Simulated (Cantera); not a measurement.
A perfectly stirred reactor is fed with C2H6 : O2 : N2 = 1 : 2.69 : 19.9 (molar parts), at 430000 Pa; it is adiabatic with a 750 K inlet, and is followed from long to short residence time, starting on the burning branch (τ in s: 0.31, 0.1, 0.033, 0.011, 0.0034, 0.0011, 0.00035, 0.00011, 3.7e-05, 1.2e-05, 3.9e-06).

Cantera simulation using GRI-Mech 3.0 (53 species, 325 reactions); the numbers are that mechanism's predictions, not measurements.

Predict: blow-out, bracketed by the residence times tried; x(C2H6) at τ = 0.310 s; x(O2) at τ = 0.310 s; x(O) at τ = 0.310 s; x(C2H4) at τ = 0.310 s; x(C2H2) at τ = 0.310 s; x(C2H6) at τ = 1.10 ms; x(O2) at τ = 1.10 ms; x(O) at τ = 1.10 ms; x(C2H4) at τ = 1.10 ms; x(C2H2) at τ = 1.10 ms.


- blow-out, bracketed by the residence times tried = burning at 0.350 ms, out at 0.110 ms
- x(C2H6) at τ = 0.310 s = 8.12e-7
- x(O2) at τ = 0.310 s = 0.000102
- x(O) at τ = 0.310 s = 1.12e-7
- x(C2H4) at τ = 0.310 s = 3.61e-6
- x(C2H2) at τ = 0.310 s = 0.000264
- x(C2H6) at τ = 1.10 ms = 7.39e-5
- x(O2) at τ = 1.10 ms = 0.00343
- x(O) at τ = 1.10 ms = 1.61e-5
- x(C2H4) at τ = 1.10 ms = 0.000191
- x(C2H2) at τ = 1.10 ms = 0.00118
